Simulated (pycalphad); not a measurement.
An equivalent pycalphad script:

```python
from pycalphad import Database, equilibrium, calculate, variables as v
import numpy as np
db = Database('COST507.tdb')
comps = ['AL', 'SI', 'C', 'VA']
phases = ['AL4C3', 'AL4SIC4', 'AL8SIC7', 'CSI', 'DIAMOND_A4', 'FCC_A1', 'GRAPHITE', 'LIQUID']
eq = equilibrium(db, comps, phases, {v.X('SI'): 0.0544, v.X('C'): 0.015, v.T: np.arange(1850, 499, -50), v.P: 101325, v.N: 1}, output=['HM', 'SM'])
```

CALPHAD calculation (pycalphad, COST 507 light-alloy database (1999)), 1 atm. The data set is of 1999 and partly superseded. Amounts are mole fractions of atoms.

Results at three of the temperatures:

```
T = 1750.00 K, P = 101325 Pa, N = 1 mol of atoms
G = -106659 J/mol, H = 54620 J/mol, S = 92.16 J/(mol K)  (SER reference)
chemical potentials (J/mol): Al -106072, Si -127500, C -67453
phase             fraction      x(Al)      x(Si)       x(C)
LIQUID              0.9695     0.9420     0.0560     0.0020
AL4C3               0.0305     0.5686     0.0028     0.4286
```

```
T = 850.00 K, P = 101325 Pa, N = 1 mol of atoms
G = -33178 J/mol, H = 14672 J/mol, S = 56.29 J/(mol K)  (SER reference)
chemical potentials (J/mol): Al -33077, Si -23592, C -74193
phase             fraction      x(Al)      x(Si)       x(C)
FCC_A1              0.9294     0.9851     0.0149   5.93e-13
DIAMOND_A4          0.0368   8.94e-07     1.0000   8.84e-11
AL4SIC4             0.0337     0.4444     0.1111     0.4444
```

```
T = 550.00 K, P = 101325 Pa, N = 1 mol of atoms
G = -18256 J/mol, H = 5306 J/mol, S = 42.84 J/(mol K)  (SER reference)
chemical potentials (J/mol): Al -17723, Si -12177, C -73375
phase             fraction      x(Al)      x(Si)       x(C)
FCC_A1              0.9138     0.9996   0.000374      1e-14
DIAMOND_A4          0.0519   1.45e-10     1.0000      1e-14
AL8SIC7             0.0343     0.5000     0.0625     0.4375
```

Changes of the phase set, refined by bisection:

```
T (°C)                    phases above                   phases below
-------  -----------------------------  -----------------------------
1049.1                  AL4C3 + LIQUID       AL4C3 + AL8SIC7 + LIQUID
1035.7        AL4C3 + AL8SIC7 + LIQUID               AL8SIC7 + LIQUID
625.6                 AL8SIC7 + LIQUID      AL8SIC7 + FCC_A1 + LIQUID
604.5        AL8SIC7 + FCC_A1 + LIQUID      AL4SIC4 + FCC_A1 + LIQUID
577.0        AL4SIC4 + FCC_A1 + LIQUID  AL4SIC4 + DIAMOND_A4 + FCC_A1
425 ± 1  AL4SIC4 + DIAMOND_A4 + FCC_A1  AL8SIC7 + DIAMOND_A4 + FCC_A1
```

Database names, with the compositions (at.%) that they take in these runs: AL4C3: Al 57 C 43; AL8SIC7: Al 50 C 44 Si 6; AL4SIC4: Al 44 C 44 Si 11. FCC_A1 is fcc; DIAMOND_A4 is diamond (Si).
